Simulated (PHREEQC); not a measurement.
A solution holds 6.5 mmol/kgw SrCl2, 1.1 mmol/kgw Na2SO4 and 31 mmol/kgw MgSO4, at 20 °C. Closed to the air; pH follows from the charge balance.

Model: ion-association model, phreeqc.dat, run in PHREEQC.

Each row changes one thing in this solution. No solid was allowed to form.

| case | ionic strength (mol/kgw) | Mg+2 (mol/kgw) | SO4-2 (mol/kgw) | MgSO4 (mol/kgw) | Sr+2 (mol/kgw) | SrSO4 (mol/kgw) | SI of Celestite (SrSO4) | SI of Halite (NaCl) |
|---|---|---|---|---|---|---|---|---|
| as made | 0.0916 | 0.0194 | 0.0182 | 0.0116 | 0.00429 | 0.00221 | +1.72 | -6.34 |
| MgSO4 replaced by MgCl2 at the same molality | 0.114 | 0.0305 | 0.000540 | 0.000472 | 0.00641 | 8.54e-5 | +0.31 | -5.58 |
| diluted 5-fold with water | ? | 0.00471 | ? | 0.00149 | 0.00102 | 0.000284 | +0.82 | -7.64 |
| diluted 100-fold with water | 0.00140 | 0.000297 | 0.000305 | 1.34e-5 | ? | 2.52e-6 | -1.23 | -10.15 |
| Na2SO4 from 0.0011 to 0.00165 mol/kgw | 0.0926 | 0.0193 | 0.0186 | 0.0117 | 0.00427 | 0.00223 | +1.72 | -6.16 |
| temperature from 20 to 60 °C | 0.0714 | 0.0146 | 0.0132 | 0.0164 | 0.00409 | 0.00241 | +1.80 | -6.36 |
| diluted 2-fold with water | 0.0498 | 0.0106 | 0.0101 | ? | ? | 0.000945 | +1.35 | -6.89 |
| temperature from 20 to 40 °C | 0.0805 | 0.0168 | 0.0155 | 0.0142 | 0.00417 | 0.00233 | +1.76 | -6.35 |

Question: Complete the blanks.

Answer: 
- diluted 5-fold with water, ionic strength (mol/kgw): 0.0222
- diluted 5-fold with water, SO4-2 (mol/kgw): 0.00464
- diluted 100-fold with water, Sr+2 (mol/kgw): 6.25e-5
- diluted 2-fold with water, MgSO4 (mol/kgw): 0.00494
- diluted 2-fold with water, Sr+2 (mol/kgw): 0.00231

Species that the database lacks are ignored. Some of these states are supersaturated (in Celestite, for instance). At this temperature some constants are extrapolated from 25 °C, and those without enthalpy data are left unchanged.
